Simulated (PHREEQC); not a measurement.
Part of a PHREEQC output (ion-association model, phreeqc.dat) (species under 1e-09 mol/kgw left out):

```
Initial solution 1.

-----------------------------Solution composition------------------------------

	Elements           Molality       Moles

	Ca                5.700e-05   5.700e-05
	Na                5.600e-02   5.600e-02
	P                 2.800e-02   2.800e-02
	S(6)              5.700e-05   5.700e-05

----------------------------Description of solution----------------------------

                                       pH  =   9.204      Charge balance
                                       pe  =   4.000
    Specific Conductance (µS/cm,  25°C)  = 4307
                        Density (g/cm³)  =   1.00082
                               Volume (L)  =   1.00316
                        Activity of water  =   0.999
                 Ionic strength (mol/kgw)  =   8.174e-02
                       Mass of water (kg)  =   1.000e+00
                 Total alkalinity (eq/kg)  =   2.800e-02
                       Temperature (°C)  =  25.00
                  Electrical balance (eq)  =  -6.160e-17
 Percent error, 100*(Cat-|An|)/(Cat+|An|)  =  -0.00
                               Iterations  =  11
                                  Total H  = 1.110405e+02
                                  Total O  = 5.561847e+01

----------------------------Distribution of species----------------------------

                                               Log       Log       Log    mole V
   Species          Molality    Activity  Molality  Activity     Gamma  cm³/mol

   OH-             2.083e-05   1.618e-05    -4.681    -4.791    -0.110     -3.78
   H2O             5.551e+01   9.986e-01     1.744    -0.001     0.000     18.07
Ca            5.700e-05
   CaPO4-          4.402e-05   3.523e-05    -4.356    -4.453    -0.097     (0)
   CaHPO4          9.126e-06   9.300e-06    -5.040    -5.032     0.008     (0)
   Ca+2            3.844e-06   1.590e-06    -5.415    -5.799    -0.383    -17.49
   CaSO4           5.675e-09   5.783e-09    -8.246    -8.238     0.008      7.50
   CaH2PO4+        5.455e-09   4.366e-09    -8.263    -8.360    -0.097     (0)
Na            5.600e-02
   Na+             5.486e-02   4.370e-02    -1.261    -1.359    -0.099     -1.13
   NaHPO4-         1.136e-03   9.092e-04    -2.945    -3.041    -0.097     39.39
   NaSO4-          5.598e-06   4.480e-06    -5.252    -5.349    -0.097     16.03
P             2.800e-02
   HPO4-2          2.661e-02   1.067e-02    -1.575    -1.972    -0.397      7.67
   NaHPO4-         1.136e-03   9.092e-04    -2.945    -3.041    -0.097     39.39
   H2PO4-          1.341e-04   1.073e-04    -3.873    -3.969    -0.097     33.54
   PO4-3           6.926e-05   7.701e-06    -4.160    -5.113    -0.954    -21.16
   CaPO4-          4.402e-05   3.523e-05    -4.356    -4.453    -0.097     (0)
   CaHPO4          9.126e-06   9.300e-06    -5.040    -5.032     0.008     (0)
   CaH2PO4+        5.455e-09   4.366e-09    -8.263    -8.360    -0.097     (0)
S(6)          5.700e-05
   SO4-2           5.140e-05   2.045e-05    -4.289    -4.689    -0.400     15.47
   NaSO4-          5.598e-06   4.480e-06    -5.252    -5.349    -0.097     16.03
   CaSO4           5.675e-09   5.783e-09    -8.246    -8.238     0.008      7.50

------------------------------Saturation indices-------------------------------

  Phase               SI** log IAP   log K(298 K,   1 atm)

  Gypsum           -5.91    -10.49   -4.58  CaSO4:2H2O
  H2(g)           -26.46    -29.56   -3.10  H2
  H2O(g)           -1.50     -0.00    1.50  H2O
  Hydroxyapatite    5.33      1.91   -3.42  Ca5(PO4)3OH
  O2(g)           -30.37    -33.26   -2.89  O2

**For a gas, SI = log10(fugacity). Fugacity = pressure * phi / 1 atm.
  For ideal gases, phi = 1.
```

Problem. What share of the S does its main species hold, and what mean charge does dissolved S carry?

Solution. SO4-2 holds 90 % of the S; over all its species the charge per S is -1.90.

No solid was allowed to form. Saturation is exceeded, for instance for Hydroxyapatite; the values hold only as long as no solid forms. Rows of some solids may be left out of the saturation table. The pe isn't typed and stays at its default of 4, so the indices of metals, sulfur and redox gases mean little.
